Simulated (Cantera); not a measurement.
Cantera run:

```python
import numpy as np
import cantera as ct

gas_names = """
    N NO CrO3 O2
""".split()
cond_names = """
    Cr2O3(s) Cr2O3(L) Cr(cr) Cr(L) Cr2N(s) CrN(s)
""".split()


# ... load() reads the species with a 1 bar reference pressure and builds the phases ...
species = {s.name: s for s in load("nasa_gas.yaml", gas_names) + load("nasa_condensed.yaml", cond_names)}
# Each term lists the table entries of one substance; the one whose range holds T is used.
reactions = {
    'Cr2O3 + 3 N(g) = 3 NO(g) + 2 Cr':
        [(-1, ['Cr2O3(s)', 'Cr2O3(L)']), (-3, ['N']), (3, ['NO']), (2, ['Cr(cr)', 'Cr(L)'])],
    '2 CrO3(g) + 7 N(g) = 6 NO(g) + Cr2N':
        [(-2, ['CrO3']), (-7, ['N']), (6, ['NO']), (1, ['Cr2N(s)'])],
    '2 NO(g) + 2 Cr2N = O2(g) + 4 CrN':
        [(-2, ['NO']), (-2, ['Cr2N(s)']), (1, ['O2']), (4, ['CrN(s)'])],
}


def pick(names, T):
    return next(species[n] for n in names if species[n].thermo.min_temp <= T <= species[n].thermo.max_temp)


results = []
for label, terms in reactions.items():
    print(label)
    print("     T/K   dH/kJ  dS/(J/K)   dG/kJ   log10 K")
    for T in [1223, 1273, 1323, 1373, 1423, 1473, 1523, 1573, 1623]:
        used = [(nu, pick(names, T)) for nu, names in terms]
        dH = sum(nu * s.thermo.h(T) for nu, s in used) / 1e6
        dS = sum(nu * s.thermo.s(T) for nu, s in used) / 1e3
        dG = dH - T * dS / 1e3
        logK = -dG * 1e6 / (ct.gas_constant * T * np.log(10))
        results.append((label, T, dH, dS, dG, logK, [s.name for _, s in used]))
        print(f"{T:8g} {dH:8.1f} {dS:8.1f} {dG:8.1f} {logK:8.2f}")
```

Output:

```
Cr2O3 + 3 N(g) = 3 NO(g) + 2 Cr
     T/K   dH/kJ  dS/(J/K)   dG/kJ   log10 K
    1223    -36.2     94.7   -152.0     6.49
    1273    -37.0     94.1   -156.8     6.43
    1323    -37.6     93.6   -161.5     6.37
    1373    -38.2     93.2   -166.1     6.32
    1423    -38.6     92.9   -170.8     6.27
    1473    -39.0     92.6   -175.4     6.22
    1523    -39.3     92.4   -180.0     6.17
    1573    -39.5     92.3   -184.7     6.13
    1623    -39.5     92.3   -189.3     6.09
2 CrO3(g) + 7 N(g) = 6 NO(g) + Cr2N
     T/K   dH/kJ  dS/(J/K)   dG/kJ   log10 K
    1223  -2315.0   -300.2  -1947.8    83.19
    1273  -2314.9   -300.1  -1932.8    79.31
    1323  -2314.7   -300.0  -1917.8    75.72
    1373  -2314.5   -299.8  -1902.8    72.39
    1423  -2314.1   -299.6  -1887.9    69.30
    1473  -2313.7   -299.3  -1872.9    66.41
    1523  -2313.2   -298.9  -1857.9    63.72
    1573  -2312.5   -298.5  -1843.0    61.20
    1623  -2311.8   -298.0  -1828.1    58.83
2 NO(g) + 2 Cr2N = O2(g) + 4 CrN
     T/K   dH/kJ  dS/(J/K)   dG/kJ   log10 K
    1223   -393.9   -180.5   -173.2     7.40
    1273   -394.4   -180.9   -164.1     6.73
    1323   -395.0   -181.3   -155.1     6.12
    1373   -395.7   -181.8   -146.0     5.55
    1423   -396.4   -182.4   -136.9     5.03
    1473   -397.2   -182.9   -127.8     4.53
    1523   -398.1   -183.5   -118.6     4.07
    1573   -399.1   -184.2   -109.4     3.63
    1623   -400.1   -184.8   -100.2     3.22
```

Cantera with NASA thermochemical tables; ideal gases at 1 bar, condensed phases pure. Condensed species are held in their standard states even where they would react or evaporate.
